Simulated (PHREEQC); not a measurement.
Part of a PHREEQC output (ion-association model, phreeqc.dat) (species under 1e-09 mol/kgw left out):

```
Initial solution 1.

-----------------------------Solution composition------------------------------

	Elements           Molality       Moles

	Ca                1.600e-01   1.600e-01
	Cl                3.203e-01   3.203e-01
	K                 3.200e-04   3.200e-04
	S(6)              4.000e-03   4.000e-03

----------------------------Description of solution----------------------------

                                       pH  =   2.231      Charge balance
                                       pe  =   4.000
    Specific Conductance (µS/cm,  20°C)  = 25932
                        Density (g/cm³)  =   1.01301
                               Volume (L)  =   1.00510
                        Activity of water  =   0.992
                 Ionic strength (mol/kgw)  =   4.830e-01
                       Mass of water (kg)  =   1.000e+00
                 Total alkalinity (eq/kg)  =  -8.000e-03
                       Temperature (°C)  =  20.00
                  Electrical balance (eq)  =   5.988e-14
 Percent error, 100*(Cat-|An|)/(Cat+|An|)  =   0.00
                               Iterations  =  10
                                  Total H  = 1.110204e+02
                                  Total O  = 5.552222e+01

----------------------------Distribution of species----------------------------

                                               Log       Log       Log    mole V
   Species          Molality    Activity  Molality  Activity     Gamma  cm³/mol

   H+              7.656e-03   5.871e-03    -2.116    -2.231    -0.115      0.00
   H2O             5.551e+01   9.917e-01     1.744    -0.004     0.000     18.05
Ca            1.600e-01
   Ca+2            1.578e-01   4.172e-02    -0.802    -1.380    -0.578    -16.98
   CaSO4           2.097e-03   2.343e-03    -2.678    -2.630     0.048      7.30
   CaHSO4+         1.150e-04   8.443e-05    -3.939    -4.073    -0.134     (0)
Cl            3.203e-01
   Cl-             3.203e-01   2.096e-01    -0.494    -0.679    -0.184     18.49
K             3.200e-04
   K+              3.194e-04   2.070e-04    -3.496    -3.684    -0.188      9.38
   KSO4-           6.278e-07   4.367e-07    -6.202    -6.360    -0.158     34.56
S(6)          4.000e-03
   CaSO4           2.097e-03   2.343e-03    -2.678    -2.630     0.048      7.30
   SO4-2           1.559e-03   3.281e-04    -2.807    -3.484    -0.677     16.19
   HSO4-           2.292e-04   1.683e-04    -3.640    -3.774    -0.134     40.47
   CaHSO4+         1.150e-04   8.443e-05    -3.939    -4.073    -0.134     (0)
   KSO4-           6.278e-07   4.367e-07    -6.202    -6.360    -0.158     34.56

------------------------------Saturation indices-------------------------------

  Phase               SI** log IAP   log K(293 K,   1 atm)

  Gypsum           -0.29     -4.87   -4.58  CaSO4:2H2O
  H2(g)           -12.50    -15.59   -3.09  H2
  H2O(g)           -1.64     -0.00    1.63  H2O
  O2(g)           -59.99    -62.85   -2.85  O2
  Sylvite          -5.24     -4.36    0.87  KCl

**For a gas, SI = log10(fugacity). Fugacity = pressure * phi / 1 atm.
  For ideal gases, phi = 1.
```

Question: What share of the Ca does its main species hold, and what mean charge does dissolved Ca carry?

Answer: Ca+2 holds 99 % of the Ca; over all its species the charge per Ca is 1.97.

This is a speciation only: nothing precipitates in the calculation. Species that the database lacks are ignored. Rows of some solids may be left out of the saturation table. The pe isn't typed and stays at its default of 4, so the indices of metals, sulfur and redox gases mean little.
